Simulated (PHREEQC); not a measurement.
Part of a PHREEQC output (ion-association model, wateq4f.dat) (species under 1e-09 mol/kgw left out):

```
Initial solution 1.

-----------------------------Solution composition------------------------------

	Elements           Molality       Moles

	C(4)              7.600e-03   7.600e-03
	K                 7.600e-03   7.600e-03
	N(-3)             1.300e-01   1.300e-01

----------------------------Description of solution----------------------------

                                       pH  =  10.612      Charge balance
                                       pe  =   4.000
                        Activity of water  =   0.998
                 Ionic strength (mol/kgw)  =   1.931e-02
                       Mass of water (kg)  =   1.000e+00
                 Total alkalinity (eq/kg)  =   1.376e-01
                       Total CO2 (mol/kg)  =   7.600e-03
                       Temperature (°C)  =  25.00
                  Electrical balance (eq)  =  -1.032e-14
 Percent error, 100*(Cat-|An|)/(Cat+|An|)  =  -0.00
                               Iterations  =   8
                                  Total H  = 1.114110e+02
                                  Total O  = 5.552949e+01

----------------------------Distribution of species----------------------------

                                               Log       Log       Log    mole V
   Species          Molality    Activity  Molality  Activity     Gamma  cm³/mol

   OH-             4.703e-04   4.085e-04    -3.328    -3.389    -0.061     (0)
   H2O             5.551e+01   9.975e-01     1.744    -0.001     0.000     18.07
C(4)          7.600e-03
   CO3-2           5.622e-03   3.330e-03    -2.250    -2.478    -0.227     (0)
   HCO3-           1.978e-03   1.735e-03    -2.704    -2.761    -0.057     (0)
   CO2             9.519e-08   9.561e-08    -7.021    -7.019     0.002     (0)
K             7.600e-03
   K+              7.600e-03   6.607e-03    -2.119    -2.180    -0.061     (0)
N(-3)         1.300e-01
   NH3             1.239e-01   1.239e-01    -0.907    -0.907     0.000     (0)
   NH4+            6.092e-03   5.315e-03    -2.215    -2.275    -0.059     (0)

------------------------------Saturation indices-------------------------------

  Phase               SI** log IAP   log K(298 K,   1 atm)

  CO2(g)           -5.55     -7.02   -1.47  CO2
  H2(g)           -29.22    -32.37   -3.15  H2
  H2O(g)           -1.51     -0.00    1.51  H2O
  NH3(g)           -2.68     -0.91    1.77  NH3
  O2(g)           -24.74    -27.63   -2.89  O2

**For a gas, SI = log10(fugacity). Fugacity = pressure * phi / 1 atm.
  For ideal gases, phi = 1.
```

### Question
What share of the C does its main species hold, and what mean charge does dissolved C carry?

### Answer
CO3-2 holds 74 % of the C; over all its species the charge per C is -1.74.

This is a speciation only: nothing precipitates in the calculation. Species that the database lacks are ignored. Rows of some solids may be left out of the saturation table. The pe isn't typed and stays at its default of 4, so the indices of metals, sulfur and redox gases mean little.
